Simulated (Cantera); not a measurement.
What does this Cantera script print?

```python
import numpy as np
import cantera as ct

gas_names = """
    NO N2O
""".split()
cond_names = """
    CrN(s) Cr2O3(s) Cr2O3(L)
""".split()


# ... load() reads the species with a 1 bar reference pressure and builds the phases ...
species = {s.name: s for s in load("nasa_gas.yaml", gas_names) + load("nasa_condensed.yaml", cond_names)}
# Each term lists the table entries of one substance; the one whose range holds T is used.
reactions = {
    '2 CrN + 8 NO(g) = 5 N2O(g) + Cr2O3':
        [(-2, ['CrN(s)']), (-8, ['NO']), (5, ['N2O']), (1, ['Cr2O3(s)', 'Cr2O3(L)'])],
}


def pick(names, T):
    return next(species[n] for n in names if species[n].thermo.min_temp <= T <= species[n].thermo.max_temp)


results = []
for label, terms in reactions.items():
    print(label)
    print("     T/K   dH/kJ  dS/(J/K)   dG/kJ   log10 K")
    for T in [425, 525, 625, 725, 825, 925, 1025, 1125, 1225, 1325]:
        used = [(nu, pick(names, T)) for nu, names in terms]
        dH = sum(nu * s.thermo.h(T) for nu, s in used) / 1e6
        dS = sum(nu * s.thermo.s(T) for nu, s in used) / 1e3
        dG = dH - T * dS / 1e3
        logK = -dG * 1e6 / (ct.gas_constant * T * np.log(10))
        results.append((label, T, dH, dS, dG, logK, [s.name for _, s in used]))
        print(f"{T:8g} {dH:8.1f} {dS:8.1f} {dG:8.1f} {logK:8.2f}")
```

Result:

```
2 CrN + 8 NO(g) = 5 N2O(g) + Cr2O3
     T/K   dH/kJ  dS/(J/K)   dG/kJ   log10 K
     425  -1224.7   -586.6   -975.4   119.88
     525  -1224.8   -586.7   -916.8    91.21
     625  -1223.8   -585.0   -858.2    71.72
     725  -1222.2   -582.6   -799.8    57.62
     825  -1220.1   -580.0   -741.6    46.96
     925  -1217.8   -577.4   -683.8    38.61
    1025  -1215.4   -574.8   -626.2    31.91
    1125  -1212.8   -572.4   -568.8    26.41
    1225  -1210.1   -570.1   -511.7    21.82
    1325  -1207.3   -568.0   -454.8    17.93
```

Cantera with NASA thermochemical tables; ideal gases at 1 bar, condensed phases pure. Condensed species are held in their standard states even where they would react or evaporate.
